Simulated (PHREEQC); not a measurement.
Solution (25 °C): 0.24 mol/kgw KNO3, 0.0098 mol/kgw NaCl and 0.058 mol/kgw Na2SO4. Closed to the air; pH follows from the charge balance.

Equilibrium calculation in PHREEQC: ion-association model, wateq4f.dat.

Question: Give the saturation index SI = log(IAP/K) of Halite (NaCl), Mirabilite (Na2SO4:10H2O), before anything precipitates. Which could form?

Answer: Halite -4.83; Mirabilite -3.11. All of them are undersaturated.
